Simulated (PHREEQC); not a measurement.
Synthetic water in mmol/kgw, 60 °C, pH 6.86, pe 9.3:

| constituent | mmol/kgw |
|---|---|
| Na | 104 |
| K | 1.24 |
| Ca | 6.09 |
| Mg | 10.5 |
| Cl | 141 |
| S(6) | 1.44 |
| Alkalinity (meq/kgw) | 0.029 |
| O(0) (counted as O atoms) | 0.123 |
| Sr | 0.0764 |

Valence states are taken as typed.

Computed with PHREEQC (ion-association model, phreeqc.dat).

```csv
quantity,before,after
Mg+2 (mol/kgw),0.0101,0.0102
SO4-2 (mol/kgw),0.000785,0.000769
MgSO4 (mol/kgw),0.000405,0.000329
NaSO4- (mol/kgw),0.000148,0.000260
CaSO4 (mol/kgw),9.72e-5,7.77e-5
HCO3- (mol/kgw),2.31e-5,2.27e-5
SI of Celestite (SrSO4),-1.38,-1.47
SI of Gypsum (CaSO4:2H2O),-1.70,-1.79
```

Task: What was changed between the two runs?
A. Alkalinity from 0.029 to 0.0145 mmol/kgw
B. all concentrations times 3 at the same typed pH
C. temperature from 60 to 25 °C at the same typed pH
D. Na from 104 to 208 mmol/kgw

Result: D, Na from 104 to 208 mmol/kgw

Precipitation was switched off in this run. Constants without temperature data keep their 25 °C values here.
